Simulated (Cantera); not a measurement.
Source: NASA polynomial tables (part measured, part estimated), evaluated in Cantera. Values are per mole of reaction as written; species without (g) are pure solids or liquids, kept so even where they would boil at 1 bar.

4 LiOH = 2 Li2O + H2(g) + 2 OH(g)

```json
[
 {"T (K)": "300", "ΔH° (kJ)": "821.1", "ΔS° (J/K)": "402.3", "ΔG° (kJ)": "700.4", "log10 K": "-121.95", "condensed phases": "LiOH(s), Li2O(s)"},
 {"T (K)": "473", "ΔH° (kJ)": "818.6", "ΔS° (J/K)": "396.3", "ΔG° (kJ)": "631.2", "log10 K": "-69.70", "condensed phases": "LiOH(s), Li2O(s)"},
 {"T (K)": "548", "ΔH° (kJ)": "816.5", "ΔS° (J/K)": "392.1", "ΔG° (kJ)": "601.6", "log10 K": "-57.35", "condensed phases": "LiOH(s), Li2O(s)"},
 {"T (K)": "623", "ΔH° (kJ)": "813.8", "ΔS° (J/K)": "387.6", "ΔG° (kJ)": "572.4", "log10 K": "-47.99", "condensed phases": "LiOH(s), Li2O(s)"},
 {"T (K)": "698", "ΔH° (kJ)": "810.7", "ΔS° (J/K)": "382.9", "ΔG° (kJ)": "543.5", "log10 K": "-40.67", "condensed phases": "LiOH(s), Li2O(s)"},
 {"T (K)": "773", "ΔH° (kJ)": "722.1", "ΔS° (J/K)": "263.8", "ΔG° (kJ)": "518.2", "log10 K": "-35.02", "condensed phases": "LiOH(l), Li2O(s)"},
 {"T (K)": "848", "ΔH° (kJ)": "___", "ΔS° (J/K)": "___", "ΔG° (kJ)": "___", "log10 K": "___", "condensed phases": "LiOH(l), Li2O(s)"},
 {"T (K)": "923", "ΔH° (kJ)": "707.9", "ΔS° (J/K)": "247.0", "ΔG° (kJ)": "480.0", "log10 K": "-27.16", "condensed phases": "LiOH(l), Li2O(s)"},
 {"T (K)": "998", "ΔH° (kJ)": "701.4", "ΔS° (J/K)": "240.2", "ΔG° (kJ)": "461.7", "log10 K": "-24.16", "condensed phases": "LiOH(l), Li2O(s)"},
 {"T (K)": "1073", "ΔH° (kJ)": "695.9", "ΔS° (J/K)": "234.1", "ΔG° (kJ)": "444.8", "log10 K": "-21.65", "condensed phases": "LiOH(l), Li2O(s)"},
 {"T (K)": "1148", "ΔH° (kJ)": "___", "ΔS° (J/K)": "___", "ΔG° (kJ)": "___", "log10 K": "___", "condensed phases": "LiOH(l), Li2O(s)"}
]
```

Question: What belongs in the gaps?

Answer: 
- 848, ΔH° (kJ): 714.8
- 848, ΔS° (J/K): 254.8
- 848, ΔG° (kJ): 498.8
- 848, log10 K: -30.72
- 1148, ΔH° (kJ): 690.2
- 1148, ΔS° (J/K): 228.9
- 1148, ΔG° (kJ): 427.4
- 1148, log10 K: -19.45
